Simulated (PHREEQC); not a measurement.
PHREEQC input (ion-association model, phreeqc.dat):

```
SOLUTION_MASTER_SPECIES
  Tma  Tma+  0  Tma  74.145  # tetramethylammonium, taken as a free cation
SOLUTION_SPECIES
  Tma+ = Tma+
    -log_k 0
    -gamma 4.0 0
SOLUTION 1
  temp 25
  units mol/kgw
  pH 7 charge
  F 0.03
  Tma 0.011
  Cl 0.073
END
```

Output (species under 1e-10 mol/kgw left out):

```
Initial solution 1.

-----------------------------Solution composition------------------------------

	Elements           Molality       Moles

	Cl                7.300e-02   7.300e-02
	F                 3.000e-02   3.000e-02
	Tma               1.100e-02   1.100e-02

----------------------------Description of solution----------------------------

                                       pH  =   1.281      Charge balance
                                       pe  =   4.000
    Specific Conductance (µS/cm,  25°C)  = 23362
                        Density (g/cm³)  =   0.99940
                               Volume (L)  =   1.00467
                        Activity of water  =   0.997
                 Ionic strength (mol/kgw)  =   7.354e-02
                       Mass of water (kg)  =   1.000e+00
                 Total alkalinity (eq/kg)  =  -9.200e-02
                       Temperature (°C)  =  25.00
                  Electrical balance (eq)  =  -5.057e-12
 Percent error, 100*(Cat-|An|)/(Cat+|An|)  =  -0.00
                               Iterations  =   8
                                  Total H  = 1.111044e+02
                                  Total O  = 5.550622e+01

----------------------------Distribution of species----------------------------

                                               Log       Log       Log    mole V
   Species          Molality    Activity  Molality  Activity     Gamma  cm³/mol

   H+              6.254e-02   5.241e-02    -1.204    -1.281    -0.077      0.00
   H2O             5.551e+01   9.970e-01     1.744    -0.001     0.000     18.07
Cl            7.300e-02
   Cl-             7.300e-02   5.755e-02    -1.137    -1.240    -0.103     18.30
F             3.000e-02
   HF              2.941e-02   2.991e-02    -1.532    -1.524     0.007     12.50
   F-              4.851e-04   3.805e-04    -3.314    -3.420    -0.105     -1.09
   HF2-            5.466e-05   4.367e-05    -4.262    -4.360    -0.098     22.29
Tma           1.100e-02
   Tma+            1.100e-02   8.698e-03    -1.959    -2.061    -0.102     (0)

------------------------------Saturation indices-------------------------------

  Phase               SI** log IAP   log K(298 K,   1 atm)

  H2(g)           -10.61    -13.71   -3.10  H2
  H2O(g)           -1.50     -0.00    1.50  H2O
  O2(g)           -62.07    -64.96   -2.89  O2

**For a gas, SI = log10(fugacity). Fugacity = pressure * phi / 1 atm.
  For ideal gases, phi = 1.
```

Precipitation was switched off in this run. (CH3)4N+ isn't in the database: it is added as a free cation with an ion size of 4 Å. Rows of some solids may be left out of the saturation table. The pe isn't typed and stays at its default of 4, so the indices of metals, sulfur and redox gases mean little. The printed conductance leaves out ions that have no diffusion coefficient in the database.
